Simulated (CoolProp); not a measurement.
A single-stage vapour-compression cycle with the fluid: evaporating at 311.15 K (dew point), condensing at 347.15 K (bubble point), superheat 10 K, subcooling 8 K, compressor efficiency 0.65, no pressure losses. The same conditions are run with several fluids, on thermodynamics alone (safety and materials aside).

Values from CoolProp's reference Helmholtz-energy equation of state of each fluid (diethyl ether: Thol 2014; benzene: Thol 2012; sulfur dioxide: Gao 2016; R1336mzz(E): Akasaka 2023; R1234yf: Lemmon 2022; 1,2-dichloroethane: Thol 2015).

```csv
fluid,cooling COP,pressure ratio,discharge temperature (K),refrigerating effect (kJ/kg),volumetric capacity (kJ/m³)
diethyl ether,5.17,(withheld),(withheld),305,1010
benzene,5.32,(withheld),380.1,385,255
sulfur dioxide,4.95,2.63,420.0,310,4790
R1336mzz(E),4.89,2.75,356.0,110,2220
R1234yf,(withheld),2.30,360.8,103,5230
"1,2-dichloroethane",5.32,3.93,390.5,319,226
```

Complete the blanks.


- diethyl ether, pressure ratio: 2.99
- diethyl ether, discharge temperature (K): 358.7
- benzene, pressure ratio: 3.73
- R1234yf, cooling COP: 4.42
